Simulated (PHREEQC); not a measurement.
PHREEQC input (ion-association model, phreeqc.dat):

```
SOLUTION 1
  temp 25
  units mmol/kgw
  pH 7 charge
  N(5) 1.8
  S(6) 15
  Cu(2) 55
  Cl 80
END
```

Output (species under 1e-08 mol/kgw left out):

```
Initial solution 1.

-----------------------------Solution composition------------------------------

	Elements           Molality       Moles

	Cl                8.000e-02   8.000e-02
	Cu(2)             5.500e-02   5.500e-02
	N(5)              1.800e-03   1.800e-03
	S(6)              1.500e-02   1.500e-02

----------------------------Description of solution----------------------------

                                       pH  =   2.931      Charge balance
                                       pe  =   4.000
    Specific Conductance (µS/cm,  25°C)  = 9223
                        Density (g/cm³)  =   1.00435
                               Volume (L)  =   1.00352
                        Activity of water  =   0.998
                 Ionic strength (mol/kgw)  =   1.446e-01
                       Mass of water (kg)  =   1.000e+00
                 Total alkalinity (eq/kg)  =  -1.800e-03
                       Temperature (°C)  =  25.00
                  Electrical balance (eq)  =  -2.401e-15
 Percent error, 100*(Cat-|An|)/(Cat+|An|)  =  -0.00
                               Iterations  =   9
                                  Total H  = 1.110142e+02
                                  Total O  = 5.557162e+01

----------------------------Distribution of species----------------------------

                                               Log       Log       Log    mole V
   Species          Molality    Activity  Molality  Activity     Gamma  cm³/mol

   H+              1.446e-03   1.172e-03    -2.840    -2.931    -0.091      0.00
   H2O             5.551e+01   9.976e-01     1.744    -0.001     0.000     18.07
Cl            8.000e-02
   Cl-             7.659e-02   5.665e-02    -1.116    -1.247    -0.131     18.40
   CuCl+           3.271e-03   2.429e-03    -2.485    -2.615    -0.129      1.04
   CuCl2           7.146e-05   7.388e-05    -4.146    -4.131     0.014     31.02
   CuCl3-          2.000e-08   1.485e-08    -7.699    -7.828    -0.129     (0)
Cu(2)         5.500e-02
   Cu+2            4.421e-02   1.593e-02    -1.354    -1.798    -0.443    -25.85
   CuSO4           7.445e-03   7.697e-03    -2.128    -2.114     0.014     13.09
   CuCl+           3.271e-03   2.429e-03    -2.485    -2.615    -0.129      1.04
   CuCl2           7.146e-05   7.388e-05    -4.146    -4.131     0.014     31.02
   CuOH+           1.826e-07   1.356e-07    -6.738    -6.868    -0.129     (0)
   Cu2(OH)2+2      2.393e-08   8.044e-09    -7.621    -8.095    -0.474     (0)
   CuCl3-          2.000e-08   1.485e-08    -7.699    -7.828    -0.129     (0)
N(5)          1.800e-03
   NO3-            1.800e-03   1.301e-03    -2.745    -2.886    -0.141     29.83
S(6)          1.500e-02
   CuSO4           7.445e-03   7.697e-03    -2.128    -2.114     0.014     13.09
   SO4-2           7.201e-03   2.367e-03    -2.143    -2.626    -0.483     15.83
   HSO4-           3.542e-04   2.697e-04    -3.451    -3.569    -0.118     40.59

------------------------------Saturation indices-------------------------------

  Phase               SI** log IAP   log K(298 K,   1 atm)

  H2(g)           -13.91    -17.01   -3.10  H2
  H2O(g)           -1.50     -0.00    1.50  H2O
  O2(g)           -55.47    -58.36   -2.89  O2

**For a gas, SI = log10(fugacity). Fugacity = pressure * phi / 1 atm.
  For ideal gases, phi = 1.
```

This is a speciation only: nothing precipitates in the calculation. Species that the database lacks are ignored. Rows of some solids may be left out of the saturation table. The pe isn't typed and stays at its default of 4, so the indices of metals, sulfur and redox gases mean little.
